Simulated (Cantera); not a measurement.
Cantera run:

```python
import numpy as np
import cantera as ct

gas_names = """
    Electron C C+ C- CCL CCLF3 CCL2 CCL2F2 CCL3 CCL3F CCL4 CF CF+ CF2 CF2+ CF3 CF3+ CF4 CH CH+ CHCL
    CHCLF2 CHCL2F CHCL3 CHF3 CH2 CH2CLF CH2CL2 CH2F2 CH3 CH3CL CH3F CH4 C2 C2+ C2- C2CL2 C2CL4 C2CL6
    C2F2 C2F4 C2H C2HCL C2HF C2H2,acetylene C2H2,vinylidene C2H3,vinyl C2H4 C2H5 C2H6 C3 C3H3,propargyl
    C3H4,allene C3H4,propyne C3H4,cyclo- C3H5,allyl C3H6,propylene C3H6,cyclo- C3H7,n-propyl
    C3H7,i-propyl C3H8 C4 C4H2 C4H4,1,3-cyclo- C4H6,butadiene C4H6,2-butyne C4H6,cyclo- C4H8,1-butene
    C4H8,cis2-buten C4H8,tr2-butene C4H8,isobutene C4H8,cyclo- C4H9,n-butyl C4H9,i-butyl C4H9,s-butyl
    C4H9,t-butyl C4H10,isobutane C4H10,n-butane C5 C5H6,1,3cyclo- C5H8,cyclo- C5H10,1-pentene
    C5H10,cyclo- C5H11,pentyl C5H11,t-pentyl C5H12,n-pentane C5H12,i-pentane CH3C(CH3)2CH3 C6H2
    C6H5,phenyl C6H6 C6H10,cyclo- C6H12,1-hexene C6H12,cyclo- C6H13,n-hexyl C7H7,benzyl C7H8
    C7H14,1-heptene C7H15,n-heptyl C7H16,n-heptane C8H8,styrene C8H10,ethylbenz C8H16,1-octene
    C8H17,n-octyl C8H18,isooctane C8H18,n-octane C9H19,n-nonyl C10H8,naphthale C10H21,n-decyl
    C12H9,o-bipheny C12H10,bipheny CL CL+ CL- CLF CLF3 CL2 F F+ F- F2 H H+ H- HCL HF H2 H2+ H2- H2F2
    H3F3 H4F4 H5F5 H6F6 H7F7
""".split()
cond_names = """
    C(gr) C6H6(L) C7H8(L) C8H18(L),n-octa
""".split()


def load(file, names, dense=False):
    # The tables refer to 1 bar. Condensed volumes are neglected.
    table = {s.name: s for s in ct.Species.list_from_file(file)}
    out = []
    for n in names:
        d = dict(table[n].input_data)
        d["thermo"] = dict(d["thermo"], **{"reference-pressure": 1e5})
        if dense:
            d["equation-of-state"] = {"model": "constant-volume", "density": "1e6 g/cm^3"}
        out.append(ct.Species.from_dict(d))
    return out


gas = ct.Solution(thermo="ideal-gas", species=load("nasa_gas.yaml", gas_names))
cond = {s.name: ct.Solution(thermo="fixed-stoichiometry", species=[s], name=s.name)
        for s in load("nasa_condensed.yaml", cond_names, dense=True)}
atoms = {
    'CH2F2': {'C': 1, 'H': 2, 'F': 2},
    'HCl': {'H': 1, 'CL': 1},
    'H2': {'H': 2},
}
top_T = {'C(gr)': 4500}  # K; cautious upper limits of use, not melting points


def equilibrate(T, P, feed):
    n = {}
    for name, mol in feed.items():
        for a, k in atoms[name].items():
            n[a] = n.get(a, 0.0) + k * mol
    gas.TPX = T, P, n
    mass = sum(n.values()) * gas.mean_molecular_weight
    gas.equilibrate("TP")
    valid = [c for c in cond.values() if c.min_temp <= T <= top_T.get(c.name, c.max_temp)]
    mix = ct.Mixture([(gas, mass / gas.mean_molecular_weight)] + [(c, 0.0) for c in valid])
    mix.T, mix.P = T, P
    mix.equilibrate("TP", solver="vcs", rtol=1e-11, max_steps=5000)
    return mix


results = []
feed = {'CH2F2': 1, 'HCl': 0.06, 'H2': 0.69}  # mol
P = 420  # Pa
for T in [2500, 2750, 3000, 3250, 3500, 3750, 4000, 4250, 4500, 4750, 5000]:
    mix = equilibrate(T, P, feed)
    results.append((T, P, feed, dict(zip(mix.species_names, mix.species_moles))))
    x = sorted(zip(gas.X, gas.species_names), reverse=True)
    print(f"T = {T:g} K  P = {P:g} Pa  gas = {mix.phase_moles(0):.4g} mol")
    print("   x: " + "  ".join(f"{s} {v:.3e}" for v, s in x if v > 1e-05))
    print("   condensed (mol): " + ("  ".join(f"{mix.phase(i).name} {mix.phase_moles(i):.4g}"
          for i in range(1, mix.n_phases) if mix.phase_moles(i) > 1e-12) or "none"))
```

It prints:

```
T = 2500 K  P = 420 Pa  gas = 2.995 mol
   x: HF 6.664e-01  H2 1.567e-01  H 1.535e-01  HCL 1.183e-02  CL 8.198e-03  C2H2,acetylene 1.695e-03  F 1.365e-03  C2H 1.193e-04  C3 1.183e-04  CF 4.457e-05  C 3.963e-05  C2 1.090e-05
   condensed (mol): C(gr) 0.9876
T = 2750 K  P = 420 Pa  gas = 3.28 mol
   x: HF 6.005e-01  H 2.887e-01  H2 7.478e-02  CL 1.331e-02  F 8.755e-03  HCL 4.979e-03  C3 4.017e-03  C2H2,acetylene 2.104e-03  C2H 9.417e-04  C 8.990e-04  CF 5.725e-04  C2 3.884e-04  C5 3.218e-05  C4H2 2.462e-05  CH 1.122e-05
   condensed (mol): C(gr) 0.932
T = 3000 K  P = 420 Pa  gas = 3.954 mol
   x: HF 4.545e-01  H 3.633e-01  C3 6.823e-02  F 4.597e-02  H2 2.223e-02  CL 1.392e-02  C 1.173e-02  C2 7.130e-03  CF 5.170e-03  C2H 3.670e-03  C2H2,acetylene 1.307e-03  HCL 1.251e-03  C5 1.180e-03  C4 2.241e-04  CF2 5.217e-05  CH 5.091e-05  C4H2 3.205e-05  C2HF 1.814e-05
   condensed (mol): none
T = 3250 K  P = 420 Pa  gas = 4.628 mol
   x: H 4.464e-01  HF 2.782e-01  F 1.439e-01  C3 4.482e-02  C 4.039e-02  C2 1.282e-02  CL 1.262e-02  CF 9.993e-03  H2 8.122e-03  C2H 1.801e-03  HCL 3.420e-04  C5 2.298e-04  C2H2,acetylene 1.373e-04  C4 1.097e-04  CH 7.247e-05  CF2 6.270e-05
   condensed (mol): none
T = 3500 K  P = 420 Pa  gas = 5.565 mol
   x: H 5.027e-01  F 2.418e-01  HF 1.086e-01  C 9.359e-02  C3 1.613e-02  C2 1.365e-02  CL 1.068e-02  CF 8.901e-03  H2 3.043e-03  C2H 5.951e-04  HCL 9.751e-05  CH 7.431e-05  C4 2.483e-05  CF2 2.350e-05  C5 1.891e-05  C2H2,acetylene 1.144e-05
   condensed (mol): none
T = 3750 K  P = 420 Pa  gas = 6.184 mol
   x: H 5.201e-01  F 2.855e-01  C 1.361e-01  HF 3.369e-02  CL 9.670e-03  C2 7.098e-03  CF 4.243e-03  C3 2.294e-03  H2 1.131e-03  C2H 1.048e-04  CH 4.975e-05  HCL 3.201e-05
   condensed (mol): none
T = 4000 K  P = 420 Pa  gas = 6.399 mol
   x: H 5.258e-01  F 3.002e-01  C 1.490e-01  HF 1.077e-02  CL 9.364e-03  C2 2.491e-03  CF 1.589e-03  H2 4.571e-04  C3 2.040e-04  CH 2.711e-05  Electron 1.590e-05  C2H 1.399e-05  HCL 1.250e-05
   condensed (mol): none
T = 4250 K  P = 420 Pa  gas = 6.464 mol
   x: H 5.279e-01  F 3.050e-01  C 1.522e-01  CL 9.276e-03  HF 3.800e-03  C2 8.787e-04  CF 6.106e-04  H2 2.030e-04  Electron 3.392e-05  C+ 2.420e-05  C3 2.020e-05  CH 1.487e-05
   condensed (mol): none
T = 4500 K  P = 420 Pa  gas = 6.486 mol
   x: H 5.287e-01  F 3.066e-01  C 1.531e-01  CL 9.248e-03  HF 1.486e-03  C2 3.390e-04  CF 2.550e-04  H2 9.818e-05  Electron 7.689e-05  C+ 6.815e-05
   condensed (mol): none
T = 4750 K  P = 420 Pa  gas = 6.495 mol
   x: H 5.289e-01  F 3.072e-01  C 1.534e-01  CL 9.236e-03  HF 6.383e-04  Electron 1.704e-04  C+ 1.620e-04  C2 1.434e-04  CF 1.158e-04  H2 5.114e-05
   condensed (mol): none
T = 5000 K  P = 420 Pa  gas = 6.499 mol
   x: H 5.289e-01  F 3.074e-01  C 1.533e-01  CL 9.230e-03  Electron 3.568e-04  C+ 3.464e-04  HF 2.976e-04  C2 6.582e-05  CF 5.665e-05  H2 2.841e-05
   condensed (mol): none
```

These are equilibrium values from Cantera (NASA tables, ideal gas, pure condensed phases), not measurements of a reactor.
